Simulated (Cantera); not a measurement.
Adiabatic ignition

An adiabatic, constant-pressure homogeneous reactor starts with C₂H₄ : O₂ : N₂ = 1 : 3.61 : 13.6 (molar parts), equivalence ratio 0.83, at 1200 K and 1.00 atm.

Cantera simulation using GRI-Mech 3.0 (53 species, 325 reactions); the numbers are that mechanism's predictions, not measurements. GRI-Mech 3.0 was tuned for natural gas; its chemistry of ethylene as a main component is partial and can be far from experiment.

```json
[
 {"t (s)": "2.00e-6", "T (K)": "1200", "x C₂H₄": "0.0549", "x O₂": "0.198", "x CO": "<1e-12", "x CH₂CO": "<1e-12", "x CO₂": "<1e-12", "x O": "<1e-12"},
 {"t (s)": "8.29e-6", "T (K)": "1200", "x C₂H₄": "0.0549", "x O₂": "0.198", "x CO": "4.76e-12", "x CH₂CO": "2.91e-12", "x CO₂": "<1e-12", "x O": "<1e-12"},
 {"t (s)": "3.44e-5", "T (K)": "1200", "x C₂H₄": "0.0549", "x O₂": "0.198", "x CO": "9.20e-11", "x CH₂CO": "6.28e-11", "x CO₂": "<1e-12", "x O": "1.33e-12"},
 {"t (s)": "0.000143", "T (K)": "1200", "x C₂H₄": "0.0549", "x O₂": "0.198", "x CO": "1.23e-8", "x CH₂CO": "8.55e-9", "x CO₂": "<1e-12", "x O": "1.02e-10"},
 {"t (s)": "0.000591", "T (K)": "2477", "x C₂H₄": "<1e-12", "x O₂": "0.0478", "x CO": "0.0390", "x CH₂CO": "<1e-12", "x CO₂": "0.0666", "x O": "0.0109"},
 {"t (s)": "0.00245", "T (K)": "2643", "x C₂H₄": "<1e-12", "x O₂": "0.0417", "x CO": "0.0289", "x CH₂CO": "<1e-12", "x CO₂": "0.0781", "x O": "0.00577"},
 {"t (s)": "0.0102", "T (K)": "2635", "x C₂H₄": "<1e-12", "x O₂": "0.0388", "x CO": "0.0288", "x CH₂CO": "<1e-12", "x CO₂": "0.0782", "x O": "0.00536"},
 {"t (s)": "0.0421", "T (K)": "2634", "x C₂H₄": "<1e-12", "x O₂": "0.0385", "x CO": "0.0288", "x CH₂CO": "<1e-12", "x CO₂": "0.0783", "x O": "0.00532"},
 {"t (s)": "0.175", "T (K)": "2634", "x C₂H₄": "<1e-12", "x O₂": "0.0385", "x CO": "0.0288", "x CH₂CO": "<1e-12", "x CO₂": "0.0783", "x O": "0.00532"},
 {"t (s)": "0.724", "T (K)": "2634", "x C₂H₄": "<1e-12", "x O₂": "0.0385", "x CO": "0.0288", "x CH₂CO": "<1e-12", "x CO₂": "0.0783", "x O": "0.00532"},
 {"t (s)": "3.00", "T (K)": "2634", "x C₂H₄": "<1e-12", "x O₂": "0.0385", "x CO": "0.0288", "x CH₂CO": "<1e-12", "x CO₂": "0.0783", "x O": "0.00532"}
]
```
x: mole fraction; the columns are a selection and need not sum to one.

* **time of steepest temperature rise**: 0.400 ms
* **temperature at 3.00 s**: 2634 K
* **equilibrium temperature**: 2634 K
* **x(C₂H₄) at 3.00 s**: <1e-12 (gas-phase equilibrium <1e-12)
* **x(O₂) at 3.00 s**: 0.0385 (gas-phase equilibrium 0.0385)
* **x(CO) at 3.00 s**: 0.0288 (gas-phase equilibrium 0.0288)
